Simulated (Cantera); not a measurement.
Input: 1 mol Si2H6, a varied amount of CO2, 0.15 mol H2, held at 1.00 bar.

Cantera equilibrium calculation (NASA polynomials, part measured and part estimated; ideal gas, pure solids and liquids). Candidate condensed phases: C, C6H6, C7H8, C8H18, H2O, Si, SiC, SiO2; 123 gas species. The feed counts by its element totals alone. Mutual solubility and eutectic melting of coexisting phases are not modelled. The tables hold silica as quartz up to 1696 K and as liquid above; real silica turns to tridymite and cristobalite and melts near 1996 K. Rates play no part.

What condenses at these points (T in K, n(CO2) in mol): (1323, 8.2); (1698, 10); (1398, 2.8); (1698, 2.8); (1773, 3.9); (1923, 6); (1473, 10)?


```json
[
 {"T (K)": "1323", "n(CO2) in mol": "8.2", "condensed phases": "SiO2", "Si condensed (%)": "100.0"},
 {"T (K)": "1698", "n(CO2) in mol": "10", "condensed phases": "SiO2", "Si condensed (%)": "100.0"},
 {"T (K)": "1398", "n(CO2) in mol": "2.8", "condensed phases": "C + SiO2", "Si condensed (%)": "100.0"},
 {"T (K)": "1698", "n(CO2) in mol": "2.8", "condensed phases": "C + SiC + SiO2", "Si condensed (%)": "99.6"},
 {"T (K)": "1773", "n(CO2) in mol": "3.9", "condensed phases": "SiC + SiO2", "Si condensed (%)": "98.1"},
 {"T (K)": "1923", "n(CO2) in mol": "6", "condensed phases": "SiO2", "Si condensed (%)": "100.0"},
 {"T (K)": "1473", "n(CO2) in mol": "10", "condensed phases": "SiO2", "Si condensed (%)": "100.0"}
]
```
